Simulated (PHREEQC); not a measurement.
0.01 g of hydrous ferric oxide (600 m²/g; 0.2 weak and 0.005 strong sites per Fe, Dzombak-Morel constants, diffuse double layer) in 1 kg of water with 0.01 mol/kgw of an inert sodium salt and 2.4e-08 mol H3BO3 and 1.6e-06 mol NaAsO2, at 25 °C; the pH is set by adding NaOH or the inert anion's acid. No oxygen is let in. No CO2 enters from the air. Precipitation was switched off in this run.

Base run: PHREEQC, ion-association model, wateq4f.dat. Each further column changes one thing. The table gives As sorbed (%).

```csv
pH,base,no electrostatic term (-no_edl),background salt from 0.01 to 0.001 mol/kgw,oxide from 0.01 to 0.05 g/kgw
4,68.4,0.3,77.3,92.0
5,77.5,?,80.0,94.8
6,80.1,21.7,80.6,95.5
6.5,80.5,43.8,80.6,?
7.5,80.3,76.4,80.3,95.5
8.5,77.1,?,77.3,94.6
9.5,54.8,26.0,56.1,86.2
10,32.3,5.8,?,70.7
11,4.6,?,?,?
12,0.3,10.9,0.3,1.3
```

Task: What belongs in the gaps?

Result: 
- 5, no electrostatic term (-no_edl): 2.9
- 6.5, oxide from 0.01 to 0.05 g/kgw: 95.6
- 8.5, no electrostatic term (-no_edl): 75.4
- 10, background salt from 0.01 to 0.001 mol/kgw: 34.0
- 11, no electrostatic term (-no_edl): 3.7
- 11, background salt from 0.01 to 0.001 mol/kgw: 5.3
- 11, oxide from 0.01 to 0.05 g/kgw: 19.3
